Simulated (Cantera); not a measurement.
Standard-state values (1 bar) from the NASA 1993 polynomials, evaluated with Cantera. Values are per mole of reaction as written; species without (g) are pure solids or liquids, kept so even where they would boil at 1 bar.

2 Li2O + H2(g) ⇌ 4 Li(g) + H2O2(g), with ΔH° = 1698.3 kJ and ΔS° = 583.0 J/K at 300 K.

### Question
How far is the shortcut ΔG° ≈ ΔH°(300 K) − T·ΔS°(300 K) from the full temperature-dependent value at 1275, 1375, 1475, 1575, 1675, 1775 K?

### Answer
```json
[
 {"T (K)": "1275", "shortcut (kJ)": "954.9", "full (kJ)": "984.1", "difference (kJ)": "-29.2", "difference in log10 K": "1.20"},
 {"T (K)": "1375", "shortcut (kJ)": "896.6", "full (kJ)": "932.0", "difference (kJ)": "-35.4", "difference in log10 K": "1.34"},
 {"T (K)": "1475", "shortcut (kJ)": "838.3", "full (kJ)": "880.4", "difference (kJ)": "-42.1", "difference in log10 K": "1.49"},
 {"T (K)": "1575", "shortcut (kJ)": "780.0", "full (kJ)": "829.3", "difference (kJ)": "-49.3", "difference in log10 K": "1.63"},
 {"T (K)": "1675", "shortcut (kJ)": "721.7", "full (kJ)": "778.6", "difference (kJ)": "-56.9", "difference in log10 K": "1.78"},
 {"T (K)": "1775", "shortcut (kJ)": "663.4", "full (kJ)": "728.4", "difference (kJ)": "-65.0", "difference in log10 K": "1.91"}
]
```
The shortcut ignores the heat-capacity change of the reaction.
